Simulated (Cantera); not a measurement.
**Equilibrium for metals in furnace atmospheres: Pb + NH3 + CO**

Feed: 1 mol Pb, 0.67 mol NH3, a varied amount of CO, held at 1.50 bar.

These are equilibrium values from Cantera (NASA tables, ideal gas, pure condensed phases), not measurements of a reactor. Candidate condensed phases: C, C6H6, C7H8, C8H18, H2O, Pb, PbO, PbO2, Pb3O4; 139 gas species. Rates play no part.

Stable condensed phases:

```
T in K \ n(CO) in mol
         0.37 0.54 0.71 0.88  1.1  1.2  1.4  1.6
   2073     A    A    A    A    A    A    A    A
   1973     A    A    A    A    A    A    A    A
   1873     B    B    B    B    B    A    A    A
   1773     B    B    B    B    B    B    B    B
   1673     B    B    B    B    B    B    B    B
   1573     B    B    B    B    B    B    B    B
   1473     B    B    B    B    B    B    C    C
   1373     B    B    B    C    C    C    C    C
   1273     B    B    C    C    C    C    C    C
   1173     B    C    C    C    C    C    C    C
   1073     C    C    C    C    C    C    C    C
    973     C    C    C    C    C    C    C    C
    873     C    C    C    C    C    C    C    C
    773     C    C    C    C    C    C    C    C
```

A: gas only; B: Pb; C: C + Pb.
